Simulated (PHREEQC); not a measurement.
Dissolve 0.0048 mol (NH4)2SiF6 per kg of water at 25 °C. Closed to the air; pH follows from the charge balance.

All values are PHREEQC results (ion-association model, phreeqc.dat), not measurements.

### Question
Give the saturation index SI = log(IAP/K) of Quartz (SiO2), Chalcedony (SiO2), before anything precipitates. Which could form?

### Answer
Quartz +0.74; Chalcedony +0.31. Supersaturated: Quartz, Chalcedony. (pH 3.19.)

SiF6-2 is the database's only silicon fluoride.

A positive SI says that a solid can form, not how fast.
